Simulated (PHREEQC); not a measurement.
0.97 g of hydrous ferric oxide (600 m²/g; 0.2 weak and 0.005 strong sites per Fe, Dzombak-Morel constants, diffuse double layer) in 1 kg of water with 0.01 mol/kgw of an inert sodium salt and 2.4e-05 mol/kgw H3BO3 and 9.2e-06 mol/kgw MgCl2, at 25 °C; the pH is set by adding NaOH or the inert anion's acid. Oxygen is held at 0.21 atm. No CO2 enters from the air. Precipitation was switched off in this run.

Base run: PHREEQC, ion-association model, wateq4f.dat. Each further column changes one thing. The table gives B sorbed (%).

```csv
pH,base,no electrostatic term (-no_edl),background salt from 0.01 to 0.001 mol/kgw,oxide from 0.97 to 4.8 g/kgw,0.0054 mol/kgw BaCl2 added
4,0.4,0.0,0.6,1.6,0.3
4.67,0.5,0.0,0.6,2.5,0.4
5.33,0.6,0.0,0.7,3.0,0.6
6,0.7,0.0,0.7,3.2,0.6
6.67,0.7,0.2,0.7,3.3,0.7
7.33,0.7,0.5,0.7,3.3,0.7
8.67,0.5,0.4,0.5,2.6,0.4
9.33,0.3,0.1,0.3,1.4,0.1
10,0.1,0.0,0.1,0.4,0.0
10.67,0.0,0.0,0.0,0.1,0.0
11.33,0.0,0.0,0.0,0.0,0.0
12,0.0,0.0,0.0,0.0,0.0
```

 In at least one series the solution becomes supersaturated in solids that the run did not let form, among them Brucite.
